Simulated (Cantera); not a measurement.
Cantera run:

```python
import numpy as np
import cantera as ct

gas_names = """
    C CCL CCL2 CCL3 CCL4 CH CHCL CHCL3 CH2 CH2CL2 CH3 CH3CL CH4 C2 C2CL2 C2CL4 C2CL6 C2H C2HCL
    C2H2,acetylene C2H2,vinylidene C2H3,vinyl C2H4 C2H5 C2H6 C3 C3H3,propargyl C3H4,allene C3H4,propyne
    C3H4,cyclo- C3H5,allyl C3H6,propylene C3H6,cyclo- C3H7,n-propyl C3H7,i-propyl C3H8 C4 C4H2
    C4H4,1,3-cyclo- C4H6,butadiene C4H6,2-butyne C4H6,cyclo- C4H8,1-butene C4H8,cis2-buten
    C4H8,tr2-butene C4H8,isobutene C4H8,cyclo- C4H9,n-butyl C4H9,i-butyl C4H9,s-butyl C4H9,t-butyl
    C4H10,isobutane C4H10,n-butane C5 C5H6,1,3cyclo- C5H8,cyclo- C5H10,1-pentene C5H10,cyclo-
    C5H11,pentyl C5H11,t-pentyl C5H12,n-pentane C5H12,i-pentane CH3C(CH3)2CH3 C6H2 C6H5,phenyl C6H6
    C6H10,cyclo- C6H12,1-hexene C6H12,cyclo- C6H13,n-hexyl C7H7,benzyl C7H8 C7H14,1-heptene
    C7H15,n-heptyl C7H16,n-heptane C8H8,styrene C8H10,ethylbenz C8H16,1-octene C8H17,n-octyl
    C8H18,isooctane C8H18,n-octane C9H19,n-nonyl C10H8,naphthale C10H21,n-decyl C12H9,o-bipheny
    C12H10,bipheny CL CL2 H HCL H2
""".split()
cond_names = """
    C(gr) C6H6(L) C7H8(L) C8H18(L),n-octa
""".split()


def load(file, names, dense=False):
    # The tables refer to 1 bar. Condensed volumes are neglected.
    table = {s.name: s for s in ct.Species.list_from_file(file)}
    out = []
    for n in names:
        d = dict(table[n].input_data)
        d["thermo"] = dict(d["thermo"], **{"reference-pressure": 1e5})
        if dense:
            d["equation-of-state"] = {"model": "constant-volume", "density": "1e6 g/cm^3"}
        out.append(ct.Species.from_dict(d))
    return out


gas = ct.Solution(thermo="ideal-gas", species=load("nasa_gas.yaml", gas_names))
cond = {s.name: ct.Solution(thermo="fixed-stoichiometry", species=[s], name=s.name)
        for s in load("nasa_condensed.yaml", cond_names, dense=True)}
atoms = {
    'CH3Cl': {'C': 1, 'H': 3, 'CL': 1},
    'H2': {'H': 2},
}
top_T = {'C(gr)': 4500}  # K; cautious upper limits of use, not melting points


def equilibrate(T, P, feed):
    n = {}
    for name, mol in feed.items():
        for a, k in atoms[name].items():
            n[a] = n.get(a, 0.0) + k * mol
    gas.TPX = T, P, n
    mass = sum(n.values()) * gas.mean_molecular_weight
    gas.equilibrate("TP")
    valid = [c for c in cond.values() if c.min_temp <= T <= top_T.get(c.name, c.max_temp)]
    mix = ct.Mixture([(gas, mass / gas.mean_molecular_weight)] + [(c, 0.0) for c in valid])
    mix.T, mix.P = T, P
    mix.equilibrate("TP", solver="vcs", rtol=1e-11, max_steps=5000)
    return mix


results = []
feed = {'CH3Cl': 1, 'H2': 8.5}  # mol
P = 71  # Pa
for T in [1075, 1225, 1375, 1525, 1675, 1825, 1975, 2125, 2275]:
    mix = equilibrate(T, P, feed)
    results.append((T, P, feed, dict(zip(mix.species_names, mix.species_moles))))

top = {s: max(r[3][s] / sum(r[3][g] for g in gas_names) for r in results) for s in gas_names}
cols = sorted((s for s in top if top[s] > 0.001), key=lambda s: -top[s])[:9]
seen = [c for c in cond_names if any(r[3].get(c, 0) > 1e-12 for r in results)]
print("log10 of partial pressures in bar; condensed amounts in mol")
print(f"{'T/K':>10s}" + "".join(f"{s[:9]:>10s}" for s in cols + seen))
for T, P, feed, n in results:
    ng = sum(n[g] for g in gas_names)
    print(f"{T:10.4g}" + "".join(f"{np.log10(max(n[s] / ng * P / 1e5, 1e-99)):10.3f}" for s in cols)
          + "".join(f"{n.get(c, 0):10.4g}" for c in seen))
```

Output:

```
log10 of partial pressures in bar; condensed amounts in mol
       T/K        H2         H       HCL        CL C2H2,acet     C(gr)
      1075    -3.192    -9.430    -4.170   -10.451   -11.316    0.9997
      1225    -3.192    -8.102    -4.170    -9.145    -9.982    0.9999
      1375    -3.192    -7.061    -4.170    -8.121    -8.942    0.9999
      1525    -3.193    -6.222    -4.170    -7.296    -8.110    0.9998
      1675    -3.194    -5.532    -4.172    -6.618    -7.430    0.9989
      1825    -3.199    -4.956    -4.179    -6.053    -6.867    0.9959
      1975    -3.215    -4.471    -4.199    -5.582    -6.402    0.9879
      2125    -3.252    -4.066    -4.245    -5.194    -6.028    0.9701
      2275    -3.331    -3.737    -4.343    -4.890    -5.750    0.9371
```

These are equilibrium values from Cantera (NASA tables, ideal gas, pure condensed phases), not measurements of a reactor.
